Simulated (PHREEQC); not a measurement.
Part of a PHREEQC output (ion-association model, phreeqc.dat) (species under 1e-09 mol/kgw left out):

```
Initial solution 1.

-----------------------------Solution composition------------------------------

	Elements           Molality       Moles

	Cl                2.300e-02   2.300e-02
	Cu(2)             3.100e-02   3.100e-02
	Mn(2)             1.400e-02   1.400e-02
	S(6)              4.500e-02   4.500e-02

----------------------------Description of solution----------------------------

                                       pH  =   1.964      Charge balance
                                       pe  =   4.000
    Specific Conductance (µS/cm,  25°C)  = 9947
                        Density (g/cm³)  =   1.00425
                               Volume (L)  =   1.00364
                        Activity of water  =   0.998
                 Ionic strength (mol/kgw)  =   1.223e-01
                       Mass of water (kg)  =   1.000e+00
                 Total alkalinity (eq/kg)  =  -2.300e-02
                       Temperature (°C)  =  25.00
                  Electrical balance (eq)  =  -3.220e-12
 Percent error, 100*(Cat-|An|)/(Cat+|An|)  =  -0.00
                               Iterations  =   8
                                  Total H  = 1.110354e+02
                                  Total O  = 5.568622e+01

----------------------------Distribution of species----------------------------

                                               Log       Log       Log    mole V
   Species          Molality    Activity  Molality  Activity     Gamma  cm³/mol

   H+              1.329e-02   1.086e-02    -1.877    -1.964    -0.088      0.00
   H2O             5.551e+01   9.981e-01     1.744    -0.001     0.000     18.07
Cl            2.300e-02
   Cl-             2.223e-02   1.672e-02    -1.653    -1.777    -0.124     18.37
   CuCl+           4.495e-04   3.393e-04    -3.347    -3.469    -0.122      0.99
   MnCl+           3.126e-04   2.408e-04    -3.505    -3.618    -0.113     -2.91
   CuCl2           2.961e-06   3.046e-06    -5.529    -5.516     0.012     31.02
   MnCl2           1.709e-06   1.757e-06    -5.767    -5.755     0.012     85.89
   MnCl3-          1.050e-08   8.091e-09    -7.979    -8.092    -0.113     43.95
Cu(2)         3.100e-02
   Cu+2            1.994e-02   7.541e-03    -1.700    -2.123    -0.422    -25.90
   CuSO4           1.061e-02   1.091e-02    -1.974    -1.962     0.012     13.09
   CuCl+           4.495e-04   3.393e-04    -3.347    -3.469    -0.122      0.99
   CuCl2           2.961e-06   3.046e-06    -5.529    -5.516     0.012     31.02
   CuOH+           9.185e-09   6.932e-09    -8.037    -8.159    -0.122     (0)
Mn(2)         1.400e-02
   Mn+2            9.352e-03   3.537e-03    -2.029    -2.451    -0.422    -17.98
   MnSO4           4.333e-03   4.457e-03    -2.363    -2.351     0.012     22.54
   MnCl+           3.126e-04   2.408e-04    -3.505    -3.618    -0.113     -2.91
   MnCl2           1.709e-06   1.757e-06    -5.767    -5.755     0.012     85.89
   MnCl3-          1.050e-08   8.091e-09    -7.979    -8.092    -0.113     43.95
S(6)          4.500e-02
   SO4-2           2.035e-02   7.087e-03    -1.692    -2.150    -0.458     15.71
   CuSO4           1.061e-02   1.091e-02    -1.974    -1.962     0.012     13.09
   HSO4-           9.713e-03   7.481e-03    -2.013    -2.126    -0.113     40.57
   MnSO4           4.333e-03   4.457e-03    -2.363    -2.351     0.012     22.54

------------------------------Saturation indices-------------------------------

  Phase               SI** log IAP   log K(298 K,   1 atm)

  H2(g)           -11.98    -15.08   -3.10  H2
  H2O(g)           -1.50     -0.00    1.50  H2O
  Hausmannite     -44.67     16.36   61.03  Mn3O4
  Manganite       -17.90      7.44   25.34  MnOOH
  O2(g)           -59.33    -62.22   -2.89  O2
  Pyrochroite     -13.72      1.48   15.20  Mn(OH)2
  Pyrolusite      -27.98     13.40   41.38  MnO2:H2O

**For a gas, SI = log10(fugacity). Fugacity = pressure * phi / 1 atm.
  For ideal gases, phi = 1.
```

**Question.** What share of the Cl does its main species hold, and what mean charge does dissolved Cl carry?

**Answer.** Cl- holds 97 % of the Cl; over all its species the charge per Cl is -0.93.

No solid was allowed to form. Rows of some solids may be left out of the saturation table. The pe isn't typed and stays at its default of 4, so the indices of metals, sulfur and redox gases mean little.
